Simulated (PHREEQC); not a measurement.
Part of a PHREEQC output (ion-association model, phreeqc.dat) (species under 1e-09 mol/kgw left out):

```
Initial solution 1.

-----------------------------Solution composition------------------------------

	Elements           Molality       Moles

	Ca                4.041e-03   4.041e-03
	Cl                7.066e-03   7.066e-03
	Fe(3)             5.495e-04   5.495e-04
	K                 1.925e-03   1.925e-03
	Li                9.671e-04   9.671e-04
	Mg                1.755e-04   1.755e-04
	Na                7.352e-02   7.352e-02
	Pb                2.030e-04   2.030e-04
	S(6)              3.969e-02   3.969e-02
	Si                2.863e-05   2.863e-05

----------------------------Description of solution----------------------------

                                       pH  =   3.520
                                       pe  =   9.000
    Specific Conductance (µS/cm,  25°C)  = 7428
                        Density (g/cm³)  =   1.00246
                               Volume (L)  =   1.00361
                        Activity of water  =   0.998
                 Ionic strength (mol/kgw)  =   1.127e-01
                       Mass of water (kg)  =   1.000e+00
                 Total alkalinity (eq/kg)  =  -1.695e-03
                       Temperature (°C)  =  25.00
                  Electrical balance (eq)  =   1.044e-03
 Percent error, 100*(Cat-|An|)/(Cat+|An|)  =   0.67
                               Iterations  =  13
                                  Total H  = 1.110136e+02
                                  Total O  = 5.566532e+01

----------------------------Distribution of species----------------------------

                                               Log       Log       Log    mole V
   Species          Molality    Activity  Molality  Activity     Gamma  cm³/mol

   H+              3.681e-04   3.020e-04    -3.434    -3.520    -0.086      0.00
   H2O             5.551e+01   9.979e-01     1.744    -0.001     0.000     18.07
Ca            4.041e-03
   Ca+2            2.289e-03   8.648e-04    -2.640    -3.063    -0.423    -17.40
   CaSO4           1.747e-03   1.793e-03    -2.758    -2.746     0.011      7.50
   CaHSO4+         4.596e-06   3.560e-06    -5.338    -5.449    -0.111     (0)
Cl            7.066e-03
   Cl-             7.060e-03   5.351e-03    -2.151    -2.272    -0.120     18.36
   PbCl+           5.287e-06   4.095e-06    -5.277    -5.388    -0.111      8.11
   FeCl+2          8.032e-07   2.907e-07    -6.095    -6.537    -0.441     (0)
   PbCl2           3.384e-08   3.473e-08    -7.471    -7.459     0.011     34.97
   FeCl2+          8.958e-09   6.948e-09    -8.048    -8.158    -0.110     (0)
Fe(3)         5.495e-04
   FeSO4+          2.965e-04   2.300e-04    -3.528    -3.638    -0.110     (0)
   FeOH+2          1.060e-04   3.838e-05    -3.975    -4.416    -0.441     (0)
   Fe(SO4)2-       7.575e-05   5.868e-05    -4.121    -4.232    -0.111     (0)
   Fe(OH)2+        5.376e-05   4.199e-05    -4.270    -4.377    -0.107     (0)
   Fe+3            1.067e-05   1.799e-06    -4.972    -5.745    -0.773     (0)
   Fe2(OH)2+4      2.361e-06   3.964e-08    -5.627    -7.402    -1.775     (0)
   FeCl+2          8.032e-07   2.907e-07    -6.095    -6.537    -0.441     (0)
   FeHSO4+2        5.167e-07   1.860e-07    -6.287    -6.731    -0.444     (0)
   Fe3(OH)4+5      2.063e-07   3.478e-10    -6.685    -9.459    -2.773     (0)
   Fe(OH)3         1.742e-08   1.788e-08    -7.759    -7.748     0.011     (0)
   FeCl2+          8.958e-09   6.948e-09    -8.048    -8.158    -0.110     (0)
K             1.925e-03
   K+              1.783e-03   1.347e-03    -2.749    -2.871    -0.122      9.26
   KSO4-           1.413e-04   1.104e-04    -3.850    -3.957    -0.107     34.39
Li            9.671e-04
   Li+             9.195e-04   7.253e-04    -3.036    -3.139    -0.103     -1.13
   LiSO4-          4.760e-05   3.692e-05    -4.322    -4.433    -0.110     (0)
Mg            1.755e-04
   MgSO4           8.993e-05   9.229e-05    -4.046    -4.035     0.011      5.84
   Mg+2            8.553e-05   3.376e-05    -4.068    -4.472    -0.404    -21.10
Na            7.352e-02
   Na+             6.947e-02   5.407e-02    -1.158    -1.267    -0.109     -1.07
   NaSO4-          4.046e-03   3.160e-03    -2.393    -2.500    -0.107     16.49
Pb            2.030e-04
   PbSO4           1.228e-04   1.261e-04    -3.911    -3.899     0.011     (0)
   Pb+2            5.340e-05   1.922e-05    -4.272    -4.716    -0.444    -14.81
   Pb(SO4)2-2      2.143e-05   7.714e-06    -4.669    -5.113    -0.444     (0)
   PbCl+           5.287e-06   4.095e-06    -5.277    -5.388    -0.111      8.11
   PbCl2           3.384e-08   3.473e-08    -7.471    -7.459     0.011     34.97
   PbOH+           1.599e-09   1.238e-09    -8.796    -8.907    -0.111     (0)
S(6)          3.969e-02
   SO4-2           3.256e-02   1.166e-02    -1.487    -1.933    -0.446     15.66
   NaSO4-          4.046e-03   3.160e-03    -2.393    -2.500    -0.107     16.49
   CaSO4           1.747e-03   1.793e-03    -2.758    -2.746     0.011      7.50
   HSO4-           4.420e-04   3.424e-04    -3.355    -3.465    -0.111     40.55
   FeSO4+          2.965e-04   2.300e-04    -3.528    -3.638    -0.110     (0)
   KSO4-           1.413e-04   1.104e-04    -3.850    -3.957    -0.107     34.39
   PbSO4           1.228e-04   1.261e-04    -3.911    -3.899     0.011     (0)
   MgSO4           8.993e-05   9.229e-05    -4.046    -4.035     0.011      5.84
   Fe(SO4)2-       7.575e-05   5.868e-05    -4.121    -4.232    -0.111     (0)
   LiSO4-          4.760e-05   3.692e-05    -4.322    -4.433    -0.110     (0)
   Pb(SO4)2-2      2.143e-05   7.714e-06    -4.669    -5.113    -0.444     (0)
   CaHSO4+         4.596e-06   3.560e-06    -5.338    -5.449    -0.111     (0)
   FeHSO4+2        5.167e-07   1.860e-07    -6.287    -6.731    -0.444     (0)
Si            2.863e-05
   H4SiO4          2.863e-05   2.939e-05    -4.543    -4.532     0.011     52.08

------------------------------Saturation indices-------------------------------

  Phase               SI** log IAP   log K(298 K,   1 atm)

  Anglesite         1.14     -6.65   -7.79  PbSO4
  Chalcedony       -0.98     -4.53   -3.55  SiO2
  Chrysotile      -33.56     -1.36   32.20  Mg3Si2O5(OH)4
  Fe(OH)3(a)       -0.08      4.81    4.89  Fe(OH)3
  Goethite          5.81      4.81   -1.00  FeOOH
  Gypsum           -0.42     -5.00   -4.58  CaSO4:2H2O
  H2(g)           -25.09    -28.19   -3.10  H2
  H2O(g)           -1.50     -0.00    1.50  H2O
  Halite           -5.11     -3.54    1.57  NaCl
  Hematite         13.64      9.63   -4.01  Fe2O3
  Jarosite-K        6.35     -2.86   -9.21  KFe3(SO4)2(OH)6
  O2(g)           -33.11    -36.00   -2.89  O2
  Pb(OH)2          -5.83      2.32    8.15  Pb(OH)2
  Quartz           -0.55     -4.53   -3.98  SiO2
  Sepiolite       -24.22     -8.46   15.76  Mg2Si3O7.5OH:3H2O
  Sepiolite(d)    -27.12     -8.46   18.66  Mg2Si3O7.5OH:3H2O
  SiO2(a)          -1.82     -4.53   -2.71  SiO2
  Sylvite          -6.04     -5.14    0.90  KCl
  Talc            -31.82    -10.42   21.40  Mg3Si4O10(OH)2

**For a gas, SI = log10(fugacity). Fugacity = pressure * phi / 1 atm.
  For ideal gases, phi = 1.
```

### Question
What share of the Mg does its main species hold, and what mean charge does dissolved Mg carry?

### Answer
MgSO4 holds 51 % of the Mg; over all its species the charge per Mg is 0.97.

No solid was allowed to form. The solution is supersaturated, for example in Jarosite-K, Anglesite, so a real one may precipitate; this is no full list. Rows of some solids may be left out of the saturation table.
